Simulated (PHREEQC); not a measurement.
PHREEQC input (ion-association model, phreeqc.dat):

```
SOLUTION 1
  temp 22
  units mol/kgw
  pH 7 charge
  F 0.211376
  K 0.0011
  Si 4.6e-05
  N(-3) 9.2e-05
  Cl 0.0014
  C(4) 1 CO2(g) -3.4
END
```

Output (species under 1e-10 mol/kgw left out):

```
Initial solution 1.

-----------------------------Solution composition------------------------------

	Elements           Molality       Moles

	C(4)              1.466e-05   1.466e-05  Equilibrium with CO2(g)
	Cl                1.400e-03   1.400e-03
	F                 2.114e-01   2.114e-01
	K                 1.100e-03   1.100e-03
	N(-3)             9.200e-05   9.200e-05
	Si                4.600e-05   4.600e-05

----------------------------Description of solution----------------------------

                                       pH  =   1.815      Charge balance
                                       pe  =   4.000
    Specific Conductance (µS/cm,  22°C)  = 5731
                        Density (g/cm³)  =   0.99960
                               Volume (L)  =   1.00473
                        Activity of water  =   0.996
                 Ionic strength (mol/kgw)  =   1.839e-02
                       Mass of water (kg)  =   1.000e+00
                 Total alkalinity (eq/kg)  =  -2.116e-01
                       Total CO2 (mol/kg)  =   1.466e-05
                       Temperature (°C)  =  22.00
                  Electrical balance (eq)  =  -5.236e-14
 Percent error, 100*(Cat-|An|)/(Cat+|An|)  =  -0.00
                               Iterations  =  23
                                  Total H  = 1.112242e+02
                                  Total O  = 5.550625e+01

----------------------------Distribution of species----------------------------

                                               Log       Log       Log    mole V
   Species          Molality    Activity  Molality  Activity     Gamma  cm³/mol

   H+              1.716e-02   1.532e-02    -1.766    -1.815    -0.049      0.00
   H2O             5.551e+01   9.962e-01     1.744    -0.002     0.000     18.06
C(4)          1.466e-05
   CO2             1.466e-05   1.472e-05    -4.834    -4.832     0.002     34.29
   HCO3-           4.649e-10   4.092e-10    -9.333    -9.388    -0.055     24.59
Cl            1.400e-03
   Cl-             1.400e-03   1.222e-03    -2.854    -2.913    -0.059     18.08
F             2.114e-01
   HF              1.873e-01   1.881e-01    -0.727    -0.726     0.002     12.36
   F-              9.907e-03   8.637e-03    -2.004    -2.064    -0.060     -1.26
   HF2-            6.949e-03   6.083e-03    -2.158    -2.216    -0.058     22.01
   SiF6-2          4.600e-05   2.739e-05    -4.337    -4.562    -0.225     42.76
K             1.100e-03
   K+              1.100e-03   9.597e-04    -2.959    -3.018    -0.059      9.00
N(-3)         9.200e-05
   NH4+            9.200e-05   7.977e-05    -4.036    -4.098    -0.062     17.95
Si            4.600e-05
   SiF6-2          4.600e-05   2.739e-05    -4.337    -4.562    -0.225     42.76

------------------------------Saturation indices-------------------------------

  Phase               SI** log IAP   log K(295 K,   1 atm)

  Chalcedony      -11.64    -15.23   -3.59  SiO2
  CO2(g)           -3.40     -4.83   -1.43  CO2	 Pressure   0.0 atm, phi 1.000
  H2(g)           -11.67    -14.77   -3.09  H2
  H2O(g)           -1.58     -0.00    1.58  H2O
  NH3(g)          -13.48    -11.62    1.86  NH3
  O2(g)           -60.96    -63.83   -2.87  O2
  Quartz          -11.20    -15.23   -4.03  SiO2
  SiO2(a)         -12.49    -15.23   -2.74  SiO2
  Sylvite          -6.82     -5.93    0.88  KCl

**For a gas, SI = log10(fugacity). Fugacity = pressure * phi / 1 atm.
  For ideal gases, phi = 1.
```

Precipitation was switched off in this run. Species that the database lacks are ignored. SiF6-2 is the database's only silicon fluoride. Rows of some solids may be left out of the saturation table. The pe isn't typed and stays at its default of 4, so the indices of metals, sulfur and redox gases mean little. The printed conductance leaves out ions that have no diffusion coefficient in the database.
